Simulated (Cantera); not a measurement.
Dilute partial oxidation

An isothermal, constant-pressure homogeneous reactor starts with 2.52 % C2H4, 0.524 % O2, 97.0 % N2, equivalence ratio 14, at 1198 K and 3750 Torr.

Detailed kinetics in Cantera: GRI-Mech 3.0 (53 species, 325 reactions). GRI-Mech 3.0 was tuned for natural gas; its chemistry of ethylene as a main component is partial and can be far from experiment. GRI-Mech 3.0 stops at C3 and has no aromatics, soot or wall deposition, so with more carbon than oxygen in the feed, carbon stays in small species such as C2H2 where larger ones or solid carbon would form.

| t (s) | x C2H4 | x O2 | x CO2 | x CH2O | x CH3 |
|---|---|---|---|---|---|
| 0.000200 | 0.0252 | 0.00524 | <1e-12 | 5.78e-9 | 4.89e-9 |
| 0.000549 | 0.0233 | 0.00394 | 1.16e-5 | 0.000427 | 6.35e-5 |
| 0.00151 | 0.0191 | 0.000833 | 6.90e-5 | 0.000400 | 2.04e-5 |
| 0.00413 | 0.0179 | 0.000193 | 8.68e-5 | 0.000174 | 6.38e-6 |
| 0.0113 | 0.0172 | 4.62e-5 | 9.23e-5 | 6.37e-5 | 2.38e-6 |
| 0.0311 | 0.0164 | 7.23e-6 | 9.46e-5 | 1.37e-5 | 1.23e-6 |
| 0.0854 | 0.0151 | 3.01e-7 | 9.57e-5 | 8.51e-7 | 6.99e-7 |
| 0.234 | 0.0130 | 1.05e-9 | 9.72e-5 | 6.30e-8 | 3.90e-7 |
| 0.643 | 0.0104 | <1e-12 | 0.000100 | 2.25e-9 | 3.07e-7 |
| 1.76 | 0.00865 | <1e-12 | 0.000109 | 8.18e-10 | 3.05e-7 |
| 4.84 | 0.00804 | <1e-12 | 0.000129 | 8.68e-10 | 3.21e-7 |
| 13.3 | 0.00730 | <1e-12 | 0.000173 | 9.44e-10 | 3.33e-7 |
| 36.4 | 0.00633 | <1e-12 | 0.000255 | 1.03e-9 | 3.22e-7 |
| 100 | 0.00530 | <1e-12 | 0.000392 | 1.13e-9 | 2.95e-7 |
x: mole fraction; the columns are a selection and need not sum to one.

Equilibrium at this temperature and pressure: C2H4 0.00164, O2 <1e-12, CO2 6.00e-9, CH2O 2.43e-10, CH3 2.07e-7 (gas phase only).
